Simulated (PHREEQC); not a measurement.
PHREEQC input (ion-association model, wateq4f.dat):

```
SOLUTION 1
  temp 25
  units mol/kgw
  pH 7 charge
  S(6) 0.12
  Cu(2) 0.12
  B 0.094
  F 0.376
  K 0.0047
END
```

Output (species under 1e-12 mol/kgw left out):

```
Initial solution 1.

-----------------------------Solution composition------------------------------

	Elements           Molality       Moles

	B                 9.400e-02   9.400e-02
	Cu(2)             1.200e-01   1.200e-01
	F                 3.760e-01   3.760e-01
	K                 4.700e-03   4.700e-03
	S(6)              1.200e-01   1.200e-01

----------------------------Description of solution----------------------------

                                       pH  =   1.464      Charge balance
                                       pe  =   4.000
                        Activity of water  =   0.994
                 Ionic strength (mol/kgw)  =   3.284e-01
                       Mass of water (kg)  =   1.000e+00
                 Total alkalinity (eq/kg)  =  -3.713e-01
                       Temperature (°C)  =  25.00
                  Electrical balance (eq)  =  -2.767e-10
 Percent error, 100*(Cat-|An|)/(Cat+|An|)  =  -0.00
                               Iterations  =  11
                                  Total H  = 1.111219e+02
                                  Total O  = 5.599630e+01

----------------------------Distribution of species----------------------------

                                               Log       Log       Log    mole V
   Species          Molality    Activity  Molality  Activity     Gamma  cm³/mol

   H+              4.411e-02   3.436e-02    -1.355    -1.464    -0.108      0.00
   H2O             5.551e+01   9.940e-01     1.744    -0.003     0.000     18.07
B             9.400e-02
   BF4-            8.873e-02   5.615e-02    -1.052    -1.251    -0.199     (0)
   BF3OH-          2.707e-03   1.713e-03    -2.568    -2.766    -0.199     (0)
   H3BO3           2.252e-03   2.429e-03    -2.647    -2.615     0.033     (0)
   BF2(OH)2-       3.068e-04   1.941e-04    -3.513    -3.712    -0.199     (0)
   BF(OH)3-        3.558e-07   2.251e-07    -6.449    -6.648    -0.199     (0)
   H2BO3-          6.430e-11   4.069e-11   -10.192   -10.391    -0.199     (0)
Cu(2)         1.200e-01
   Cu+2            8.083e-02   2.283e-02    -1.092    -1.641    -0.549     (0)
   CuSO4           3.904e-02   4.211e-02    -1.408    -1.376     0.033     (0)
   CuF+            1.321e-04   9.672e-05    -3.879    -4.014    -0.136     (0)
   CuOH+           9.696e-09   6.605e-09    -8.013    -8.180    -0.167     (0)
   Cu2(OH)2+2      6.653e-11   1.909e-11   -10.177   -10.719    -0.542     (0)
F             3.760e-01
   BF4-            8.873e-02   5.615e-02    -1.052    -1.251    -0.199     (0)
   HF              1.112e-02   1.200e-02    -1.954    -1.921     0.033     (0)
   BF3OH-          2.707e-03   1.713e-03    -2.568    -2.766    -0.199     (0)
   F-              3.493e-04   2.328e-04    -3.457    -3.633    -0.176     (0)
   H2F2            3.477e-04   3.750e-04    -3.459    -3.426     0.033     (0)
   BF2(OH)2-       3.068e-04   1.941e-04    -3.513    -3.712    -0.199     (0)
   CuF+            1.321e-04   9.672e-05    -3.879    -4.014    -0.136     (0)
   HF2-            1.608e-05   1.071e-05    -4.794    -4.970    -0.176     (0)
   BF(OH)3-        3.558e-07   2.251e-07    -6.449    -6.648    -0.199     (0)
K             4.700e-03
   K+              4.435e-03   2.990e-03    -2.353    -2.524    -0.171     (0)
   KSO4-           2.649e-04   1.898e-04    -3.577    -3.722    -0.145     (0)
S(6)          1.200e-01
   HSO4-           4.344e-02   3.017e-02    -1.362    -1.520    -0.158     (0)
   CuSO4           3.904e-02   4.211e-02    -1.408    -1.376     0.033     (0)
   SO4-2           3.726e-02   9.033e-03    -1.429    -2.044    -0.615     (0)
   KSO4-           2.649e-04   1.898e-04    -3.577    -3.722    -0.145     (0)

------------------------------Saturation indices-------------------------------

  Phase               SI** log IAP   log K(298 K,   1 atm)

  Antlerite        -9.41     -1.12    8.29  Cu3(OH)4SO4
  Brochantite     -15.18      0.16   15.34  Cu4(OH)6SO4
  Chalcanthite     -1.06     -3.70   -2.64  CuSO4:5H2O
  Cu(OH)2          -7.36      1.28    8.64  Cu(OH)2
  CuF2             -8.29     -8.91   -0.62  CuF2
  CuF2:2H2O        -4.36     -8.91   -4.55  CuF2:2H2O
  CuOCuSO4        -13.93     -2.40   11.53  CuO:CuSO4
  CuSO4            -6.70     -3.69    3.01  CuSO4
  H2(g)           -10.93    -14.08   -3.15  H2
  H2O(g)           -1.51     -0.00    1.51  H2O
  Langite         -16.63      0.16   16.79  Cu4(OH)6SO4:H2O
  O2(g)           -61.34    -64.23   -2.89  O2
  Tenorite         -6.34      1.28    7.62  CuO

**For a gas, SI = log10(fugacity). Fugacity = pressure * phi / 1 atm.
  For ideal gases, phi = 1.
```

This is a speciation only: nothing precipitates in the calculation. Real BF4- forms and hydrolyses slowly; the run takes it at equilibrium. Rows of some solids may be left out of the saturation table. The pe isn't typed and stays at its default of 4, so the indices of metals, sulfur and redox gases mean little.
